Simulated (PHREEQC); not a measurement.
PHREEQC input (ion-association model, wateq4f.dat):

```
SOLUTION 1
  temp 25
  units mol/kgw
  pH 7 charge
  S(6) 0.7812
  Ca 0.0012
  Na 1.56
  Si 5.6e-05
END
```

Output:

```
Initial solution 1.

-----------------------------Solution composition------------------------------

	Elements           Molality       Moles

	Ca                1.200e-03   1.200e-03
	Na                1.560e+00   1.560e+00
	S(6)              7.812e-01   7.812e-01
	Si                5.600e-05   5.600e-05

----------------------------Description of solution----------------------------

                                       pH  =   7.203      Charge balance
                                       pe  =   4.000
                        Activity of water  =   0.966
                 Ionic strength (mol/kgw)  =   1.606e+00
                       Mass of water (kg)  =   1.000e+00
                 Total alkalinity (eq/kg)  =   5.928e-16
                       Temperature (°C)  =  25.00
                  Electrical balance (eq)  =   1.127e-12
 Percent error, 100*(Cat-|An|)/(Cat+|An|)  =   0.00
                               Iterations  =   7
                                  Total H  = 1.110127e+02
                                  Total O  = 5.863124e+01

----------------------------Distribution of species----------------------------

                                               Log       Log       Log    mole V
   Species          Molality    Activity  Molality  Activity     Gamma  cm³/mol

   OH-             2.826e-07   1.542e-07    -6.549    -6.812    -0.263     (0)
   H+              8.583e-08   6.273e-08    -7.066    -7.203    -0.136      0.00
   H2O             5.551e+01   9.664e-01     1.744    -0.015     0.000     18.07
Ca            1.200e-03
   CaSO4           7.855e-04   1.137e-03    -3.105    -2.944     0.161     (0)
   Ca+2            4.145e-04   1.105e-04    -3.383    -3.957    -0.574     (0)
   CaHSO4+         4.575e-10   4.179e-10    -9.340    -9.379    -0.039     (0)
   CaOH+           4.325e-10   2.826e-10    -9.364    -9.549    -0.185     (0)
H(0)          3.849e-26
   H2              1.925e-26   2.786e-26   -25.716   -25.555     0.161     (0)
Na            1.560e+00
   Na+             1.192e+00   9.001e-01     0.076    -0.046    -0.122     (0)
   NaSO4-          3.678e-01   2.326e-01    -0.434    -0.633    -0.199     (0)
O(0)          0.000e+00
   O2              0.000e+00   0.000e+00   -41.460   -41.300     0.161     (0)
S(6)          7.812e-01
   SO4-2           4.126e-01   5.156e-02    -0.384    -1.288    -0.903     (0)
   NaSO4-          3.678e-01   2.326e-01    -0.434    -0.633    -0.199     (0)
   CaSO4           7.855e-04   1.137e-03    -3.105    -2.944     0.161     (0)
   HSO4-           5.278e-07   3.145e-07    -6.277    -6.502    -0.225     (0)
   CaHSO4+         4.575e-10   4.179e-10    -9.340    -9.379    -0.039     (0)
Si            5.600e-05
   H4SiO4          5.567e-05   8.058e-05    -4.254    -4.094     0.161     (0)
   H3SiO4-         3.311e-07   1.894e-07    -6.480    -6.723    -0.243     (0)
   H2SiO4-2        1.284e-12   2.054e-13   -11.891   -12.687    -0.796     (0)

------------------------------Saturation indices-------------------------------

  Phase               SI** log IAP   log K(298 K,   1 atm)

  Chalcedony       -0.51     -4.06   -3.55  SiO2
  Cristobalite     -0.48     -4.06   -3.59  SiO2
  Gypsum           -0.69     -5.27   -4.58  CaSO4:2H2O
  H2(g)           -22.41    -25.56   -3.15  H2
  H2O(g)           -1.52     -0.01    1.51  H2O
  Mirabilite       -0.41     -1.53   -1.11  Na2SO4:10H2O
  O2(g)           -38.41    -41.30   -2.89  O2
  Portlandite     -12.38     10.42   22.80  Ca(OH)2
  Quartz           -0.08     -4.06   -3.98  SiO2
  Silicagel        -1.05     -4.06   -3.02  SiO2
  SiO2(a)          -1.35     -4.06   -2.71  SiO2
  Thenardite       -1.20     -1.38   -0.18  Na2SO4

**For a gas, SI = log10(fugacity). Fugacity = pressure * phi / 1 atm.
  For ideal gases, phi = 1.
```

This is a speciation only: nothing precipitates in the calculation. Ionic strength above about 0.7 mol/kgw puts this run outside the model's range. Rows of some solids may be left out of the saturation table. The pe isn't typed and stays at its default of 4, so the indices of metals, sulfur and redox gases mean little.
